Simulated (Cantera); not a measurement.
Input: 1 mol CHF₃, 1.3 mol HCl, 0.41 mol H₂, at 1.40 Pa.

Cantera equilibrium calculation (NASA polynomials, part measured and part estimated; ideal gas, pure solids and liquids). Candidate condensed phases: C, C₆H₆, C₇H₈, C₈H₁₈; 135 gas species. Ions and electrons are included (thermal ionisation). The numbers say what is thermodynamically allowed, not how fast it happens. All values below are at 2227 °C.

Base state: HF 0.350, Cl 0.227, H 0.194, F 0.170, C₃ 0.0355, C 0.0119, CF 0.00556, C₂ 0.00327 (mole fractions); condensed: C(graphite).

Q: What changes in the equilibrium state with this change: CHF₃ replaced by c-C₄F₈?

A: 
| species | before | after |
|---|---|---|
| F | 0.170 | 0.591 |
| HF | 0.350 | 0.181 |
| Cl | 0.227 | 0.129 |
| H | 0.194 | 0.0289 |
| CF | 0.00556 | 0.0193 |
| C | 0.0119 | 0.0119 |
| C₃ | 0.0355 | 0.0355 |
| H₂ | 0.000833 | 1.85e-5 |
| CF₂ | 4.62e-5 | 0.000556 |
| C(graphite), mol | 0.250 | 2.53 |
The feed counts by its element totals alone.
